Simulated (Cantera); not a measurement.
Standard-state values (1 bar) from the NASA 1993 polynomials, evaluated with Cantera. Values are per mole of reaction as written; species without (g) are pure solids or liquids, kept so even where they would boil at 1 bar.

6 TiCl4(g) + 5 N(g) + 2 Ti3O5 = 12 TiCl2 + 5 NO2(g)

```json
[
 {"T (K)": "300", "ΔH° (kJ)": "1119.3", "ΔS° (J/K)": "-905.7", "ΔG° (kJ)": "1391.0", "log10 K": "-242.19"},
 {"T (K)": "523", "ΔH° (kJ)": "?", "ΔS° (J/K)": "?", "ΔG° (kJ)": "?", "log10 K": "?"},
 {"T (K)": "533", "ΔH° (kJ)": "?", "ΔS° (J/K)": "?", "ΔG° (kJ)": "?", "log10 K": "?"},
 {"T (K)": "543", "ΔH° (kJ)": "?", "ΔS° (J/K)": "?", "ΔG° (kJ)": "?", "log10 K": "?"}
]
```

**Question.** Some entries are withheld; supply them.

**Answer.** 
- 523, ΔH° (kJ): 1098.4
- 523, ΔS° (J/K): -951.0
- 523, ΔG° (kJ): 1595.8
- 523, log10 K: -159.37
- 533, ΔH° (kJ): 1098.9
- 533, ΔS° (J/K): -950.1
- 533, ΔG° (kJ): 1605.3
- 533, log10 K: -157.31
- 543, ΔH° (kJ): 1099.4
- 543, ΔS° (J/K): -949.1
- 543, ΔG° (kJ): 1614.8
- 543, log10 K: -155.33
